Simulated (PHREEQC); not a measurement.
Predominance of Cd at 25 °C: total Cd 8e-05 mol/kgw, in an inert sodium salt; pH is set by adding NaOH or an inert acid, and the ionic strength runs from 0.0015 to 0.53 mol/kgw over the map. No CO2 enters from the air. The second axis is log10 of total C(4) in mol/kgw; Cd is present as Cd, under 0.21 atm of O2. Only these solids could form: Cd(OH)2, Otavite.  Each point names the form that holds most of the Cd.

Computed with PHREEQC (ion-association model, wateq4f.dat).

```
log total C(4) | pH from 4 to 13 in steps of 0.75
    -1 | B  B  A  A  A  A  A  A  A  A  A  C  C
 -1.33 | B  B  A  A  A  A  A  A  A  A  A  C  C
 -1.67 | B  B  B  A  A  A  A  A  A  A  A  C  C
    -2 | B  B  B  A  A  A  A  A  A  A  A  C  C
 -2.33 | B  B  B  A  A  A  A  A  A  A  A  C  C
 -2.67 | B  B  B  A  A  A  A  A  A  A  C  C  C
    -3 | B  B  B  A  A  A  A  A  A  A  C  C  C
 -3.33 | B  B  B  B  A  A  A  A  A  A  C  C  C
 -3.67 | B  B  B  B  A  A  A  A  A  A  C  C  C
    -4 | B  B  B  B  B  A  A  A  A  C  C  C  C
 -4.33 | B  B  B  B  B  B  A  A  A  C  C  C  C
 -4.67 | B  B  B  B  B  B  B  C  C  C  C  C  C
    -5 | B  B  B  B  B  B  B  C  C  C  C  C  C
```

Key: A = Otavite (solid), B = Cd+2, C = Cd(OH)2 (solid).

Phases and species missing from the database can't appear, and slow reactions may keep a real system off this map.
